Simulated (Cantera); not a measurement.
Input (Python, Cantera) and output of one run.

```python
import numpy as np
import cantera as ct

gas_names = """
    H2O2
""".split()
cond_names = """
    Na(cr) Na(L) NaOH(a) NaOH(L)
""".split()


# ... load() reads the species with a 1 bar reference pressure and builds the phases ...
species = {s.name: s for s in load("nasa_gas.yaml", gas_names) + load("nasa_condensed.yaml", cond_names)}
# Each term lists the table entries of one substance; the one whose range holds T is used.
reactions = {
    '2 Na + H2O2(g) = 2 NaOH':
        [(-2, ['Na(cr)', 'Na(L)']), (-1, ['H2O2']), (2, ['NaOH(a)', 'NaOH(L)'])],
}


def pick(names, T):
    return next(species[n] for n in names if species[n].thermo.min_temp <= T <= species[n].thermo.max_temp)


results = []
for label, terms in reactions.items():
    print(label)
    print("     T/K   dH/kJ  dS/(J/K)   dG/kJ   log10 K")
    for T in [300, 648, 723, 798, 873, 948, 1023, 1098, 1173, 1248, 1323]:
        used = [(nu, pick(names, T)) for nu, names in terms]
        dH = sum(nu * s.thermo.h(T) for nu, s in used) / 1e6
        dS = sum(nu * s.thermo.s(T) for nu, s in used) / 1e3
        dG = dH - T * dS / 1e3
        logK = -dG * 1e6 / (ct.gas_constant * T * np.log(10))
        results.append((label, T, dH, dS, dG, logK, [s.name for _, s in used]))
        print(f"{T:8g} {dH:8.1f} {dS:8.1f} {dG:8.1f} {logK:8.2f}")
```

Result:

```
2 Na + H2O2(g) = 2 NaOH
     T/K   dH/kJ  dS/(J/K)   dG/kJ   log10 K
     300   -715.4   -207.7   -653.0   113.70
     648   -680.3   -149.9   -583.2    47.01
     723   -676.1   -143.7   -572.2    41.34
     798   -671.9   -138.3   -561.6    36.76
     873   -668.0   -133.6   -551.4    32.99
     948   -664.2   -129.4   -541.5    29.84
    1023   -660.6   -125.8   -532.0    27.16
    1098   -657.2   -122.5   -522.7    24.86
    1173   -654.0   -119.7   -513.6    22.87
    1248   -650.9   -117.1   -504.7    21.12
    1323   -648.1   -114.9   -496.0    19.58
```

Standard-state values (1 bar) from the NASA 1993 polynomials, evaluated with Cantera. Condensed species are held in their standard states even where they would react or evaporate.
